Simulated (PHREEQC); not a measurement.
Dissolve 0.024 mol NH3, 0.004 mol NaAlO2 and 6e-05 mol K2CO3 per kg of water at 25 °C. Closed to the air; pH follows from the charge balance.

All values are PHREEQC results (ion-association model, wateq4f.dat), not measurements.

Problem. Give the saturation index SI = log(IAP/K) of Gibbsite (Al(OH)3), Al(OH)3(a) (Al(OH)3), before anything precipitates. Which could form?

Solution. Gibbsite +1.32; Al(OH)3(a) -1.37. Supersaturated: Gibbsite. (pH 10.81.)
